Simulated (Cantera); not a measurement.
## Dilute partial oxidation

An isothermal, constant-pressure homogeneous reactor starts with C2H4 : O2 : N2 = 0.025 : 0.02 : 1 (molar parts), at 973 K and 12000 Torr.

Cantera simulation using GRI-Mech 3.0 (53 species, 325 reactions); the numbers are that mechanism's predictions, not measurements. GRI-Mech 3.0 was tuned for natural gas; its chemistry of ethylene as a main component is partial and can be far from experiment. The pressure lies above the range GRI-Mech 3.0 was tuned for (to about 10 atm). Below about 1000 K GRI-Mech 3.0 lacks low-temperature oxidation paths. The temperature is held fixed by assumption; the heat of reaction is taken as removed at once.

```csv
t (s),x C2H4,x O2,x CH4,x CH2O,x HCO
0.000100,0.0239,0.0191,<1e-12,<1e-12,<1e-12
0.000219,0.0239,0.0191,<1e-12,<1e-12,<1e-12
0.000481,0.0239,0.0191,<1e-12,<1e-12,<1e-12
0.00106,0.0239,0.0191,<1e-12,<1e-12,<1e-12
0.00232,0.0239,0.0191,<1e-12,<1e-12,<1e-12
0.00509,0.0239,0.0191,<1e-12,<1e-12,<1e-12
0.0112,0.0239,0.0191,<1e-12,<1e-12,<1e-12
0.0245,0.0239,0.0191,<1e-12,<1e-12,<1e-12
0.0537,0.0239,0.0191,<1e-12,1.06e-12,<1e-12
0.118,0.0239,0.0191,2.36e-12,3.73e-12,<1e-12
0.259,0.0239,0.0191,1.62e-11,2.45e-11,<1e-12
0.568,0.0239,0.0191,7.78e-10,1.19e-9,<1e-12
1.25,0.0110,2.30e-9,0.000709,0.000214,1.15e-11
2.73,0.0110,1.01e-11,0.000855,0.000141,7.82e-12
6.00,0.0110,<1e-12,0.00112,5.99e-5,3.96e-12
```
x: mole fraction; the columns are a selection and need not sum to one.

Equilibrium at this temperature and pressure: C2H4 5.18e-7, O2 <1e-12, CH4 0.0116, CH2O 6.76e-9, HCO <1e-12 (gas phase only).
